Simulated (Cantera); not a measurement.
Input (Python, Cantera) and output of one run.

```python
import numpy as np
import cantera as ct

gas_names = [...]  # 139 gases of nasa_gas.yaml made of C, H, N, O, Ti
cond_names = """
    C(gr) C6H6(L) C7H8(L) C8H18(L),n-octa H2O(s) H2O(L) Ti(a) Ti(b) Ti(L) TiC(s) TiC(L) TiN(s) TiN(L)
    TiO(a) TiO(b) TiO(L) TiO2(ru) TiO2(L) Ti2O3(a) Ti2O3(b) Ti2O3(L) Ti3O5(a) Ti3O5(b) Ti3O5(L) Ti4O7(s)
    Ti4O7(L)
""".split()


# ... load() reads the species with a 1 bar reference pressure and builds the phases ...
atoms = {
    'Ti(NMe2)4': {'Ti': 1, 'C': 8, 'H': 24, 'N': 4},
    'O2': {'O': 2},
    'N2': {'N': 2},
}
top_T = {'C(gr)': 4500}  # K; cautious upper limits of use, not melting points


# ... equilibrate(T, P, feed) seeds the gas with the atoms and calls Mixture.equilibrate('TP', solver="vcs", rtol=1e-11, max_steps=5000) ...
results = []
feed = {'Ti(NMe2)4': 1, 'O2': 2.7, 'N2': 230}  # mol
for P in [10, 28, 77, 220, 600, 1700, 4600, 13000, 36000, 100000]:
    for T in [1098, 1148, 1198, 1248, 1298, 1348, 1398, 1448, 1498, 1548, 1598, 1648]:
        mix = equilibrate(T, P, feed)
        results.append((T, P, feed, dict(zip(mix.species_names, mix.species_moles))))

for T, P, feed, n in results:
    print(f"{T:7g} {P:10.4g}  " + (" + ".join(c for c in cond_names if n.get(c, 0) > 1e-12) or "gas only"))
```

Result:

```
   1098         10  C(gr) + TiN(s)
   1148         10  C(gr) + TiN(s)
   1198         10  C(gr) + TiN(s)
   1248         10  C(gr) + TiN(s)
   1298         10  C(gr) + TiC(s)
   1348         10  C(gr) + TiC(s)
   1398         10  C(gr) + TiC(s)
   1448         10  C(gr) + TiC(s)
   1498         10  C(gr) + TiC(s)
   1548         10  C(gr) + TiC(s)
   1598         10  C(gr) + TiC(s)
   1648         10  C(gr) + TiC(s)
   1098         28  C(gr) + TiN(s)
   1148         28  C(gr) + TiN(s)
   1198         28  C(gr) + TiN(s)
   1248         28  C(gr) + TiN(s)
   1298         28  C(gr) + TiN(s)
   1348         28  C(gr) + TiC(s)
   1398         28  C(gr) + TiC(s)
   1448         28  C(gr) + TiC(s)
   1498         28  C(gr) + TiC(s)
   1548         28  C(gr) + TiC(s)
   1598         28  C(gr) + TiC(s)
   1648         28  C(gr) + TiC(s)
   1098         77  C(gr) + TiN(s)
   1148         77  C(gr) + TiN(s)
   1198         77  C(gr) + TiN(s)
   1248         77  C(gr) + TiN(s)
   1298         77  C(gr) + TiN(s)
   1348         77  C(gr) + TiN(s)
   1398         77  C(gr) + TiC(s)
   1448         77  C(gr) + TiC(s)
   1498         77  C(gr) + TiC(s)
   1548         77  C(gr) + TiC(s)
   1598         77  C(gr) + TiC(s)
   1648         77  C(gr) + TiC(s)
   1098        220  C(gr) + TiN(s)
   1148        220  C(gr) + TiN(s)
   1198        220  C(gr) + TiN(s)
   1248        220  C(gr) + TiN(s)
   1298        220  C(gr) + TiN(s)
   1348        220  C(gr) + TiN(s)
   1398        220  C(gr) + TiN(s)
   1448        220  C(gr) + TiC(s)
   1498        220  C(gr) + TiC(s)
   1548        220  C(gr) + TiC(s)
   1598        220  C(gr) + TiC(s)
   1648        220  C(gr) + TiC(s)
   1098        600  C(gr) + TiN(s)
   1148        600  C(gr) + TiN(s)
   1198        600  C(gr) + TiN(s)
   1248        600  C(gr) + TiN(s)
   1298        600  C(gr) + TiN(s)
   1348        600  C(gr) + TiN(s)
   1398        600  C(gr) + TiN(s)
   1448        600  C(gr) + TiN(s)
   1498        600  C(gr) + TiC(s)
   1548        600  C(gr) + TiC(s)
   1598        600  C(gr) + TiC(s)
   1648        600  C(gr) + TiC(s)
   1098       1700  C(gr) + TiN(s)
   1148       1700  C(gr) + TiN(s)
   1198       1700  C(gr) + TiN(s)
   1248       1700  C(gr) + TiN(s)
   1298       1700  C(gr) + TiN(s)
   1348       1700  C(gr) + TiN(s)
   1398       1700  C(gr) + TiN(s)
   1448       1700  C(gr) + TiN(s)
   1498       1700  C(gr) + TiN(s)
   1548       1700  C(gr) + TiC(s)
   1598       1700  C(gr) + TiC(s)
   1648       1700  C(gr) + TiC(s)
   1098       4600  C(gr) + TiN(s)
   1148       4600  C(gr) + TiN(s)
   1198       4600  C(gr) + TiN(s)
   1248       4600  C(gr) + TiN(s)
   1298       4600  C(gr) + TiN(s)
   1348       4600  C(gr) + TiN(s)
   1398       4600  C(gr) + TiN(s)
   1448       4600  C(gr) + TiN(s)
   1498       4600  C(gr) + TiN(s)
   1548       4600  C(gr) + TiN(s)
   1598       4600  C(gr) + TiN(s)
   1648       4600  C(gr) + TiC(s)
   1098    1.3e+04  C(gr) + TiN(s)
   1148    1.3e+04  C(gr) + TiN(s)
   1198    1.3e+04  C(gr) + TiN(s)
   1248    1.3e+04  C(gr) + TiN(s)
   1298    1.3e+04  C(gr) + TiN(s)
   1348    1.3e+04  C(gr) + TiN(s)
   1398    1.3e+04  C(gr) + TiN(s)
   1448    1.3e+04  C(gr) + TiN(s)
   1498    1.3e+04  C(gr) + TiN(s)
   1548    1.3e+04  C(gr) + TiN(s)
   1598    1.3e+04  C(gr) + TiN(s)
   1648    1.3e+04  C(gr) + TiN(s)
   1098    3.6e+04  C(gr) + TiO2(ru)
   1148    3.6e+04  C(gr) + TiN(s)
   1198    3.6e+04  C(gr) + TiN(s)
   1248    3.6e+04  C(gr) + TiN(s)
   1298    3.6e+04  C(gr) + TiN(s)
   1348    3.6e+04  C(gr) + TiN(s)
   1398    3.6e+04  C(gr) + TiN(s)
   1448    3.6e+04  C(gr) + TiN(s)
   1498    3.6e+04  C(gr) + TiN(s)
   1548    3.6e+04  C(gr) + TiN(s)
   1598    3.6e+04  C(gr) + TiN(s)
   1648    3.6e+04  C(gr) + TiN(s)
   1098      1e+05  C(gr) + TiO2(ru)
   1148      1e+05  C(gr) + TiN(s) + TiO2(ru)
   1198      1e+05  C(gr) + TiN(s)
   1248      1e+05  C(gr) + TiN(s)
   1298      1e+05  C(gr) + TiN(s)
   1348      1e+05  C(gr) + TiN(s)
   1398      1e+05  C(gr) + TiN(s)
   1448      1e+05  C(gr) + TiN(s)
   1498      1e+05  C(gr) + TiN(s)
   1548      1e+05  C(gr) + TiN(s)
   1598      1e+05  C(gr) + TiN(s)
   1648      1e+05  C(gr) + TiN(s)
```

These are equilibrium values from Cantera (NASA tables, ideal gas, pure condensed phases), not measurements of a reactor. The feed counts by its element totals alone. Mutual solubility and eutectic melting of coexisting phases are not modelled. TiN, TiC: taken at fixed stoichiometry. Condensed phases not in the tables: solid solutions among these carbides, nitrides and lower oxides.
